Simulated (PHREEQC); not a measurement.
PHREEQC input (ion-association model, phreeqc.dat):

```
SOLUTION 1
  temp 19
  units mol/kgw
  pH 7 charge
  P 0.078
  F 0.031
  Si 0.0012
END
```

Output (species under 1e-12 mol/kgw left out):

```
Initial solution 1.

-----------------------------Solution composition------------------------------

	Elements           Molality       Moles

	F                 3.100e-02   3.100e-02
	P                 7.800e-02   7.800e-02
	Si                1.200e-03   1.200e-03

----------------------------Description of solution----------------------------

                                       pH  =   1.656      Charge balance
                                       pe  =   4.000
    Specific Conductance (µS/cm,  19°C)  = 7414
                        Density (g/cm³)  =   1.00297
                               Volume (L)  =   1.00530
                        Activity of water  =   0.998
                 Ionic strength (mol/kgw)  =   2.628e-02
                       Mass of water (kg)  =   1.000e+00
                 Total alkalinity (eq/kg)  =  -1.090e-01
                       Temperature (°C)  =  19.00
                  Electrical balance (eq)  =   3.829e-13
 Percent error, 100*(Cat-|An|)/(Cat+|An|)  =   0.00
                               Iterations  =   9
                                  Total H  = 1.112726e+02
                                  Total O  = 5.581822e+01

----------------------------Distribution of species----------------------------

                                               Log       Log       Log    mole V
   Species          Molality    Activity  Molality  Activity     Gamma  cm³/mol

   H+              2.508e-02   2.208e-02    -1.601    -1.656    -0.055      0.00
   H2O             5.551e+01   9.978e-01     1.744    -0.001     0.000     18.04
F             3.100e-02
   HF              2.275e-02   2.289e-02    -1.643    -1.640     0.003     12.20
   SiF6-2          1.200e-03   6.614e-04    -2.921    -3.180    -0.259     42.61
   F-              9.016e-04   7.691e-04    -3.045    -3.114    -0.069     -1.29
   HF2-            7.479e-05   6.418e-05    -4.126    -4.193    -0.066     21.87
P             7.800e-02
   H3PO4           5.630e-02   5.664e-02    -1.250    -1.247     0.003     47.05
   H2PO4-          2.170e-02   1.875e-02    -1.663    -1.727    -0.064     33.48
   HPO4-2          9.243e-08   5.094e-08    -7.034    -7.293    -0.259      7.34
Si            1.200e-03
   SiF6-2          1.200e-03   6.614e-04    -2.921    -3.180    -0.259     42.61
   H4SiO4          4.986e-09   5.016e-09    -8.302    -8.300     0.003     52.63

------------------------------Saturation indices-------------------------------

  Phase               SI** log IAP   log K(292 K,   1 atm)

  Chalcedony       -4.68     -8.30   -3.62  SiO2
  H2(g)           -11.35    -14.44   -3.09  H2
  H2O(g)           -1.66     -0.00    1.66  H2O
  O2(g)           -62.64    -65.49   -2.85  O2
  Quartz           -4.23     -8.30   -4.07  SiO2
  SiO2(a)          -5.54     -8.30   -2.76  SiO2

**For a gas, SI = log10(fugacity). Fugacity = pressure * phi / 1 atm.
  For ideal gases, phi = 1.
```

No solid was allowed to form. SiF6-2 is the database's only silicon fluoride. Rows of some solids may be left out of the saturation table. The pe isn't typed and stays at its default of 4, so the indices of metals, sulfur and redox gases mean little. The printed conductance leaves out ions that have no diffusion coefficient in the database.
